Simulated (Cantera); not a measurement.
Cantera with NASA thermochemical tables; ideal gases at 1 bar, condensed phases pure. Values are per mole of reaction as written; species without (g) are pure solids or liquids, kept so even where they would boil at 1 bar. NbO: taken at fixed stoichiometry.

NbO2(g) + 2 N(g) → N2O(g) + NbO, with ΔH° = -1083.4 kJ and ΔS° = -313.5 J/K at 300 K.

### Question
How far is the shortcut ΔG° ≈ ΔH°(300 K) − T·ΔS°(300 K) from the full temperature-dependent value at 1175, 1225, 1275, 1325, 1375, 1425, 1475, 1525, 1575, 1625 K?

### Answer
```csv
T (K),shortcut (kJ),full (kJ),difference (kJ),difference in log10 K
1175,-715.1,-715.1,0.0,0.00
1225,-699.4,-699.6,0.2,-0.01
1275,-683.7,-684.1,0.4,-0.02
1325,-668.0,-668.7,0.6,-0.02
1375,-652.4,-653.2,0.9,-0.03
1425,-636.7,-637.8,1.2,-0.04
1475,-621.0,-622.5,1.5,-0.05
1525,-605.3,-607.1,1.8,-0.06
1575,-589.7,-591.8,2.2,-0.07
1625,-574.0,-576.5,2.6,-0.08
```
The shortcut ignores the heat-capacity change of the reaction.
